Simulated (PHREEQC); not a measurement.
PHREEQC input (ion-association model, wateq4f.dat):

```
SOLUTION 1
  temp 25
  units mol/kgw
  pH 7 charge
  B 0.0038
  F 0.0152
  Cu(2) 0.0019
  Cl 0.0017
  S(6) 0.12
  Na 0.24
END
```

Output:

```
Initial solution 1.

-----------------------------Solution composition------------------------------

	Elements           Molality       Moles

	B                 3.800e-03   3.800e-03
	Cl                1.700e-03   1.700e-03
	Cu(2)             1.900e-03   1.900e-03
	F                 1.520e-02   1.520e-02
	Na                2.400e-01   2.400e-01
	S(6)              1.200e-01   1.200e-01

----------------------------Description of solution----------------------------

                                       pH  =   3.094      Charge balance
                                       pe  =   4.000
                        Activity of water  =   0.994
                 Ionic strength (mol/kgw)  =   3.105e-01
                       Mass of water (kg)  =   1.000e+00
                 Total alkalinity (eq/kg)  =  -1.310e-02
                       Temperature (°C)  =  25.00
                  Electrical balance (eq)  =   2.328e-13
 Percent error, 100*(Cat-|An|)/(Cat+|An|)  =   0.00
                               Iterations  =  13
                                  Total H  = 1.110221e+02
                                  Total O  = 5.599022e+01

----------------------------Distribution of species----------------------------

                                               Log       Log       Log    mole V
   Species          Molality    Activity  Molality  Activity     Gamma  cm³/mol

   H+              1.031e-03   8.048e-04    -2.987    -3.094    -0.107      0.00
   OH-             1.843e-11   1.237e-11   -10.735   -10.908    -0.173     (0)
   H2O             5.551e+01   9.941e-01     1.744    -0.003     0.000     18.07
B             3.800e-03
   BF4-            2.157e-03   1.377e-03    -2.666    -2.861    -0.195     (0)
   H3BO3           1.074e-03   1.154e-03    -2.969    -2.938     0.031     (0)
   BF3OH-          3.529e-04   2.252e-04    -3.452    -3.647    -0.195     (0)
   BF2(OH)2-       2.145e-04   1.369e-04    -3.669    -3.864    -0.195     (0)
   BF(OH)3-        1.334e-06   8.513e-07    -5.875    -6.070    -0.195     (0)
   H2BO3-          1.292e-09   8.249e-10    -8.889    -9.084    -0.195     (0)
Cl            1.700e-03
   Cl-             1.699e-03   1.152e-03    -2.770    -2.938    -0.169     (0)
   CuCl+           1.095e-06   7.504e-07    -5.961    -6.125    -0.164     (0)
   CuCl2           4.323e-10   4.644e-10    -9.364    -9.333     0.031     (0)
   CuCl3-          2.770e-15   1.899e-15   -14.557   -14.722    -0.164     (0)
   CuCl4-2         4.302e-20   1.097e-20   -19.366   -19.960    -0.594     (0)
Cu(2)         1.900e-03
   CuSO4           1.045e-03   1.123e-03    -2.981    -2.950     0.031     (0)
   Cu+2            8.423e-04   2.419e-04    -3.075    -3.616    -0.542     (0)
   CuF+            1.113e-05   8.160e-06    -4.953    -5.088    -0.135     (0)
   CuCl+           1.095e-06   7.504e-07    -5.961    -6.125    -0.164     (0)
   CuOH+           4.360e-09   2.988e-09    -8.361    -8.525    -0.164     (0)
   CuCl2           4.323e-10   4.644e-10    -9.364    -9.333     0.031     (0)
   Cu2(OH)2+2      1.355e-11   3.907e-12   -10.868   -11.408    -0.540     (0)
   Cu(OH)2         7.179e-12   7.711e-12   -11.144   -11.113     0.031     (0)
   CuCl3-          2.770e-15   1.899e-15   -14.557   -14.722    -0.164     (0)
   CuCl4-2         4.302e-20   1.097e-20   -19.366   -19.960    -0.594     (0)
   Cu(OH)3-        7.832e-22   5.739e-22   -21.106   -21.241    -0.135     (0)
   Cu(OH)4-2       4.904e-31   1.414e-31   -30.309   -30.849    -0.540     (0)
F             1.520e-02
   F-              2.762e-03   1.854e-03    -2.559    -2.732    -0.173     (0)
   BF4-            2.157e-03   1.377e-03    -2.666    -2.861    -0.195     (0)
   HF              2.083e-03   2.237e-03    -2.681    -2.650     0.031     (0)
   BF3OH-          3.529e-04   2.252e-04    -3.452    -3.647    -0.195     (0)
   BF2(OH)2-       2.145e-04   1.369e-04    -3.669    -3.864    -0.195     (0)
   NaF             1.545e-04   1.660e-04    -3.811    -3.780     0.031     (0)
   HF2-            2.371e-05   1.591e-05    -4.625    -4.798    -0.173     (0)
   H2F2            1.214e-05   1.304e-05    -4.916    -4.885     0.031     (0)
   CuF+            1.113e-05   8.160e-06    -4.953    -5.088    -0.135     (0)
   BF(OH)3-        1.334e-06   8.513e-07    -5.875    -6.070    -0.195     (0)
H(0)          8.538e-18
   H2              4.269e-18   4.586e-18   -17.370   -17.339     0.031     (0)
Na            2.400e-01
   Na+             2.152e-01   1.556e-01    -0.667    -0.808    -0.141     (0)
   NaSO4-          2.464e-02   1.773e-02    -1.608    -1.751    -0.143     (0)
   NaF             1.545e-04   1.660e-04    -3.811    -3.780     0.031     (0)
O(0)          0.000e+00
   O2              0.000e+00   0.000e+00   -57.739   -57.708     0.031     (0)
S(6)          1.200e-01
   SO4-2           9.177e-02   2.273e-02    -1.037    -1.643    -0.606     (0)
   NaSO4-          2.464e-02   1.773e-02    -1.608    -1.751    -0.143     (0)
   HSO4-           2.547e-03   1.779e-03    -2.594    -2.750    -0.156     (0)
   CuSO4           1.045e-03   1.123e-03    -2.981    -2.950     0.031     (0)

------------------------------Saturation indices-------------------------------

  Phase               SI** log IAP   log K(298 K,   1 atm)

  Antlerite        -8.42     -0.13    8.29  Cu3(OH)4SO4
  Atacamite        -8.24     -0.90    7.34  Cu2(OH)3Cl
  Brochantite     -12.90      2.44   15.34  Cu4(OH)6SO4
  Chalcanthite     -2.63     -5.27   -2.64  CuSO4:5H2O
  Cu(OH)2          -6.07      2.57    8.64  Cu(OH)2
  CuF2             -8.46     -9.08   -0.62  CuF2
  CuF2:2H2O        -4.54     -9.09   -4.55  CuF2:2H2O
  CuOCuSO4        -14.22     -2.69   11.53  CuO:CuSO4
  CuSO4            -8.27     -5.26    3.01  CuSO4
  H2(g)           -14.19    -17.34   -3.15  H2
  H2O(g)           -1.51     -0.00    1.51  H2O
  Halite           -5.33     -3.75    1.58  NaCl
  Langite         -14.35      2.44   16.79  Cu4(OH)6SO4:H2O
  Melanothallite  -13.22     -9.49    3.73  CuCl2
  Mirabilite       -2.17     -3.28   -1.11  Na2SO4:10H2O
  O2(g)           -54.82    -57.71   -2.89  O2
  Tenorite         -5.05      2.57    7.62  CuO
  Thenardite       -3.08     -3.26   -0.18  Na2SO4

**For a gas, SI = log10(fugacity). Fugacity = pressure * phi / 1 atm.
  For ideal gases, phi = 1.
```

This is a speciation only: nothing precipitates in the calculation. Real BF4- forms and hydrolyses slowly; the run takes it at equilibrium. Rows of some solids may be left out of the saturation table. The pe isn't typed and stays at its default of 4, so the indices of metals, sulfur and redox gases mean little.
